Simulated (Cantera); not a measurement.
What does this Cantera script print?

```python
import numpy as np
import cantera as ct

gas_names = """
    CL CL2 H HCL H2 N NH NH2 NH3 N2 N2H2 N2H4 Ti TiCL TiCL2 TiCL3 TiCL4
""".split()
cond_names = """
    NH4CL(a) NH4CL(b) Ti(a) Ti(b) Ti(L) TiCL2(s) TiCL3(s) TiCL4(L) TiN(s) TiN(L)
""".split()


# ... load() reads the species with a 1 bar reference pressure and builds the phases ...
atoms = {
    'TiN': {'Ti': 1, 'N': 1},
    'HCl': {'H': 1, 'CL': 1},
    'N2': {'N': 2},
}
top_T = {'TiCL2(s)': 1300, 'TiCL3(s)': 1000}  # K; cautious upper limits of use, not melting points


# ... equilibrate(T, P, feed) seeds the gas with the atoms and calls Mixture.equilibrate('TP', solver="gibbs", rtol=1e-10, max_steps=50000) ...
results = []
feed = {'TiN': 1, 'HCl': 2.7, 'N2': 0.64}  # mol
P = 16000  # Pa
for T in [1323, 1423, 1523, 1623, 1723, 1823, 1923]:
    mix = equilibrate(T, P, feed)
    results.append((T, P, feed, dict(zip(mix.species_names, mix.species_moles))))

top = {s: max(r[3][s] / sum(r[3][g] for g in gas_names) for r in results) for s in gas_names}
cols = sorted((s for s in top if top[s] > 1e-06), key=lambda s: -top[s])[:9]
seen = [c for c in cond_names if any(r[3].get(c, 0) > 1e-12 for r in results)]
print("log10 of partial pressures in bar; condensed amounts in mol")
print(f"{'T/K':>10s}" + "".join(f"{s[:9]:>10s}" for s in cols + seen))
for T, P, feed, n in results:
    ng = sum(n[g] for g in gas_names)
    print(f"{T:10.4g}" + "".join(f"{np.log10(max(n[s] / ng * P / 1e5, 1e-99)):10.3f}" for s in cols)
          + "".join(f"{n.get(c, 0):10.4g}" for c in seen))
```

It prints:

```
log10 of partial pressures in bar; condensed amounts in mol
       T/K       HCL        N2        H2     TiCL3     TiCL4     TiCL2        CL         H      TiCL    TiN(s)
      1323    -1.171    -1.388    -1.471    -2.483    -1.840    -6.198    -6.311    -6.535   -12.907    0.6458
      1423    -1.164    -1.390    -1.484    -2.229    -1.922    -5.393    -5.686    -5.920   -11.294    0.6401
      1523    -1.165    -1.390    -1.490    -2.039    -2.031    -4.717    -5.152    -5.381    -9.906    0.6253
      1623    -1.173    -1.387    -1.489    -1.904    -2.167    -4.147    -4.692    -4.905    -8.702    0.6042
      1723    -1.185    -1.384    -1.483    -1.812    -2.323    -3.663    -4.293    -4.481    -7.650      0.58
      1823    -1.200    -1.380    -1.473    -1.752    -2.489    -3.248    -3.944    -4.100    -6.723    0.5545
      1923    -1.219    -1.376    -1.463    -1.717    -2.662    -2.889    -3.637    -3.757    -5.900    0.5276
```

Method: chemical equilibrium by Gibbs-energy minimisation in Cantera with the NASA 1993 tables (ideal gas, pure condensed phases). The tables' values for TiCl2 are old estimates; treat these amounts as uncertain. TiN: taken at fixed stoichiometry.
